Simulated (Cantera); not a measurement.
A freely propagating, adiabatic, planar premixed flame of 8.57 % CH4, 2.74 % H2, 21.7 % O2, 58.5 % N2, 8.48 % H2O, equivalence ratio 0.85, unburnt at 525 K and 1.01 bar; mixture-averaged transport, grid criteria slope 0.08 and curve 0.16, no radiation.

Computed with Cantera and GRI-Mech 3.0 (53 species, 325 reactions). Burning velocities carry a grid error of a few per cent, more on coarse grids.

Predict: laminar burning velocity; thermal thickness; peak x(H2O2); peak x(CH2O); peak x(C2H).


```json
{
 "laminar_burning_velocity": "131 cm/s",
 "thermal_thickness": "0.302 mm",
 "peak x(H2O2)": "2.75e-5",
 "peak x(CH2O)": "0.00117",
 "peak x(C2H)": "1.40e-7"
}
```
